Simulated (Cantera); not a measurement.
A Cantera script and what it prints.

```python
import numpy as np
import cantera as ct

gas_names = """
    H2O2 H2
""".split()
cond_names = """
    Zr(a) Zr(b) Zr(L) ZrO2(a) ZrO2(b) ZrO2(L)
""".split()


# ... load() reads the species with a 1 bar reference pressure and builds the phases ...
species = {s.name: s for s in load("nasa_gas.yaml", gas_names) + load("nasa_condensed.yaml", cond_names)}
# Each term lists the table entries of one substance; the one whose range holds T is used.
reactions = {
    'H2O2(g) + Zr = ZrO2 + H2(g)':
        [(-1, ['H2O2']), (-1, ['Zr(a)', 'Zr(b)', 'Zr(L)']), (1, ['ZrO2(a)', 'ZrO2(b)', 'ZrO2(L)']), (1, ['H2'])],
}


def pick(names, T):
    return next(species[n] for n in names if species[n].thermo.min_temp <= T <= species[n].thermo.max_temp)


results = []
for label, terms in reactions.items():
    print(label)
    print("     T/K   dH/kJ  dS/(J/K)   dG/kJ   log10 K")
    for T in [948, 1048, 1148, 1248, 1348, 1448, 1548, 1648, 1748, 1848, 1948]:
        used = [(nu, pick(names, T)) for nu, names in terms]
        dH = sum(nu * s.thermo.h(T) for nu, s in used) / 1e6
        dS = sum(nu * s.thermo.s(T) for nu, s in used) / 1e3
        dG = dH - T * dS / 1e3
        logK = -dG * 1e6 / (ct.gas_constant * T * np.log(10))
        results.append((label, T, dH, dS, dG, logK, [s.name for _, s in used]))
        print(f"{T:8g} {dH:8.1f} {dS:8.1f} {dG:8.1f} {logK:8.2f}")
```

Output:

```
H2O2(g) + Zr = ZrO2 + H2(g)
     T/K   dH/kJ  dS/(J/K)   dG/kJ   log10 K
     948   -949.6    -71.0   -882.2    48.61
    1048   -948.3    -69.8   -875.2    43.62
    1148   -951.2    -72.2   -868.2    39.50
    1248   -949.7    -71.0   -861.1    36.04
    1348   -948.3    -69.9   -854.0    33.09
    1448   -946.9    -68.9   -847.1    30.56
    1548   -940.0    -64.3   -840.5    28.36
    1648   -939.4    -63.9   -834.1    26.44
    1748   -938.9    -63.6   -827.7    24.73
    1848   -938.6    -63.4   -821.4    23.22
    1948   -938.4    -63.3   -815.0    21.85
```

Source: NASA polynomial tables (part measured, part estimated), evaluated in Cantera. Condensed species are held in their standard states even where they would react or evaporate.
